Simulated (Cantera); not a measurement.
Cantera with NASA thermochemical tables; ideal gases at 1 bar, condensed phases pure. Values are per mole of reaction as written; species without (g) are pure solids or liquids, kept so even where they would boil at 1 bar.

Ni₃S₂ + 4 H₂S(g) = 8 H(g) + 3 NiS₂

| T (K) | ΔH° (kJ) | ΔS° (J/K) | ΔG° (kJ) | log10 K |
|---|---|---|---|---|
| 2023 | 1875.5 | 393.5 | 1079.5 | -27.87 |
| 2173 | 1879.5 | 395.4 | 1020.3 | -24.53 |
| 2323 | 1883.1 | 397.0 | 960.9 | -21.61 |
| 2473 | ? | ? | ? | ? |
| 2623 | 1889.5 | 399.6 | 841.4 | -16.76 |
| 2773 | ? | ? | ? | ? |

### Question
Some entries are withheld; supply them.

### Answer

- 2473, ΔH° (kJ): 1886.5
- 2473, ΔS° (J/K): 398.4
- 2473, ΔG° (kJ): 901.2
- 2473, log10 K: -19.04
- 2773, ΔH° (kJ): 1892.3
- 2773, ΔS° (J/K): 400.6
- 2773, ΔG° (kJ): 781.4
- 2773, log10 K: -14.72
